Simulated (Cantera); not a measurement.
A Cantera script and what it prints.

```python
import numpy as np
import cantera as ct

gas_names = """
    C CF CF2 CF3 CF4 CH CHF3 CH2 CH2F2 CH3 CH3F CH4 C2 C2F2 C2F4 C2H C2HF C2H2,acetylene C2H2,vinylidene
    C2H3,vinyl C2H4 C2H5 C2H6 C3 C3H3,propargyl C3H4,allene C3H4,propyne C3H4,cyclo- C3H5,allyl
    C3H6,propylene C3H6,cyclo- C3H7,n-propyl C3H7,i-propyl C3H8 C4 C4H2 C4H4,1,3-cyclo- C4H6,butadiene
    C4H6,2-butyne C4H6,cyclo- C4H8,1-butene C4H8,cis2-buten C4H8,tr2-butene C4H8,isobutene C4H8,cyclo-
    C4H9,n-butyl C4H9,i-butyl C4H9,s-butyl C4H9,t-butyl C4H10,isobutane C4H10,n-butane C5 C5H6,1,3cyclo-
    C5H8,cyclo- C5H10,1-pentene C5H10,cyclo- C5H11,pentyl C5H11,t-pentyl C5H12,n-pentane C5H12,i-pentane
    CH3C(CH3)2CH3 C6H2 C6H5,phenyl C6H6 C6H10,cyclo- C6H12,1-hexene C6H12,cyclo- C6H13,n-hexyl
    C7H7,benzyl C7H8 C7H14,1-heptene C7H15,n-heptyl C7H16,n-heptane C8H8,styrene C8H10,ethylbenz
    C8H16,1-octene C8H17,n-octyl C8H18,isooctane C8H18,n-octane C9H19,n-nonyl C10H8,naphthale
    C10H21,n-decyl C12H9,o-bipheny C12H10,bipheny F F2 H HF H2 H2F2 H3F3 H4F4 H5F5 H6F6 H7F7
""".split()
cond_names = """
    C(gr) C6H6(L) C7H8(L) C8H18(L),n-octa
""".split()


def load(file, names, dense=False):
    # The tables refer to 1 bar. Condensed volumes are neglected.
    table = {s.name: s for s in ct.Species.list_from_file(file)}
    out = []
    for n in names:
        d = dict(table[n].input_data)
        d["thermo"] = dict(d["thermo"], **{"reference-pressure": 1e5})
        if dense:
            d["equation-of-state"] = {"model": "constant-volume", "density": "1e6 g/cm^3"}
        out.append(ct.Species.from_dict(d))
    return out


gas = ct.Solution(thermo="ideal-gas", species=load("nasa_gas.yaml", gas_names))
cond = {s.name: ct.Solution(thermo="fixed-stoichiometry", species=[s], name=s.name)
        for s in load("nasa_condensed.yaml", cond_names, dense=True)}
atoms = {
    'CH2F2': {'C': 1, 'H': 2, 'F': 2},
    'H2': {'H': 2},
}
top_T = {'C(gr)': 4500}  # K; cautious upper limits of use, not melting points


def equilibrate(T, P, feed):
    n = {}
    for name, mol in feed.items():
        for a, k in atoms[name].items():
            n[a] = n.get(a, 0.0) + k * mol
    gas.TPX = T, P, n
    mass = sum(n.values()) * gas.mean_molecular_weight
    gas.equilibrate("TP")
    valid = [c for c in cond.values() if c.min_temp <= T <= top_T.get(c.name, c.max_temp)]
    mix = ct.Mixture([(gas, mass / gas.mean_molecular_weight)] + [(c, 0.0) for c in valid])
    mix.T, mix.P = T, P
    mix.equilibrate("TP", solver="vcs", rtol=1e-11, max_steps=5000)
    return mix


results = []
feed = {'CH2F2': 1, 'H2': 0.13}  # mol
P = 740  # Pa
for T in [1623, 1723, 1823, 1923, 2023, 2123, 2223, 2323, 2423, 2523, 2623, 2723]:
    mix = equilibrate(T, P, feed)
    results.append((T, P, feed, dict(zip(mix.species_names, mix.species_moles))))
    x = sorted(zip(gas.X, gas.species_names), reverse=True)
    print(f"T = {T:g} K  P = {P:g} Pa  gas = {mix.phase_moles(0):.4g} mol")
    print("   x: " + "  ".join(f"{s} {v:.3e}" for v, s in x if v > 0.0001))
    print("   condensed (mol): " + ("  ".join(f"{mix.phase(i).name} {mix.phase_moles(i):.4g}"
          for i in range(1, mix.n_phases) if mix.phase_moles(i) > 1e-12) or "none"))
```

Output:

```
T = 1623 K  P = 740 Pa  gas = 2.13 mol
   x: HF 9.389e-01  H2 6.093e-02  H 1.983e-04
   condensed (mol): C(gr) 1
T = 1723 K  P = 740 Pa  gas = 2.131 mol
   x: HF 9.387e-01  H2 6.075e-02  H 5.225e-04
   condensed (mol): C(gr) 1
T = 1823 K  P = 740 Pa  gas = 2.131 mol
   x: HF 9.384e-01  H2 6.037e-02  H 1.237e-03
   condensed (mol): C(gr) 0.9999
T = 1923 K  P = 740 Pa  gas = 2.133 mol
   x: HF 9.377e-01  H2 5.959e-02  H 2.673e-03
   condensed (mol): C(gr) 0.9999
T = 2023 K  P = 740 Pa  gas = 2.136 mol
   x: HF 9.364e-01  H2 5.817e-02  H 5.325e-03
   condensed (mol): C(gr) 0.9998
T = 2123 K  P = 740 Pa  gas = 2.141 mol
   x: HF 9.342e-01  H2 5.577e-02  H 9.849e-03  F 1.086e-04
   condensed (mol): C(gr) 0.9996
T = 2223 K  P = 740 Pa  gas = 2.149 mol
   x: HF 9.306e-01  H2 5.201e-02  H 1.698e-02  F 2.823e-04  C2H2,acetylene 1.509e-04
   condensed (mol): C(gr) 0.9993
T = 2323 K  P = 740 Pa  gas = 2.16 mol
   x: HF 9.251e-01  H2 4.663e-02  H 2.734e-02  F 6.902e-04  C2H2,acetylene 2.258e-04
   condensed (mol): C(gr) 0.9989
T = 2423 K  P = 740 Pa  gas = 2.177 mol
   x: HF 9.172e-01  H 4.107e-02  H2 3.970e-02  F 1.612e-03  C2H2,acetylene 3.072e-04
   condensed (mol): C(gr) 0.9983
T = 2523 K  P = 740 Pa  gas = 2.198 mol
   x: HF 9.062e-01  H 5.763e-02  H2 3.182e-02  F 3.639e-03  C2H2,acetylene 3.789e-04  CF 1.275e-04
   condensed (mol): C(gr) 0.997
T = 2623 K  P = 740 Pa  gas = 2.225 mol
   x: HF 8.904e-01  H 7.602e-02  H2 2.411e-02  F 7.961e-03  C2H2,acetylene 4.272e-04  C3 4.150e-04  CF 3.724e-04  C2H 1.240e-04  C 1.126e-04
   condensed (mol): C(gr) 0.9934
T = 2723 K  P = 740 Pa  gas = 2.264 mol
   x: HF 8.657e-01  H 9.594e-02  H2 1.775e-02  F 1.666e-02  C3 1.609e-03  CF 1.017e-03  C2H2,acetylene 4.545e-04  C 3.745e-04  C2H 2.716e-04  C2 1.548e-04
   condensed (mol): C(gr) 0.9816
```

Equilibrium computed with Cantera from the NASA thermochemical tables; the gas is ideal and each condensed phase is pure.
